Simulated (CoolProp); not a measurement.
The fluid at 298.15 K and 0.0855 MPa (gas) is heated at constant pressure to 420.2 K. The same conditions are run with several fluids, on thermodynamics alone (safety and materials aside).

The numbers come from the reference Helmholtz-energy equation of state of each fluid (R227EA: Lemmon 2016; c-C4F8 (RC318): Platzer 1990; isobutene: Lemmon 2005; R507A: Lemmon 2003; CHF3 (R23): Penoncello 2003) in CoolProp. The equations of Platzer and Polt are older, rougher fits. Blends and air are pseudo-pure fits.

Problem. Rank R227EA, c-C4F8 (RC318), isobutene, R507A, CHF3 (R23) by heat (kJ/kg), highest first.

Solution. isobutene (225), R507A (118), R227EA (109), c-C4F8 (RC318) (107), CHF3 (R23) (99.9)

```
fluid           final density (kg/m³)
--------------  ---------------------
R227EA                           4.19
c-C4F8 (RC318)                   4.93
isobutene                        1.38
R507A                            2.43
CHF3 (R23)                       1.72
```
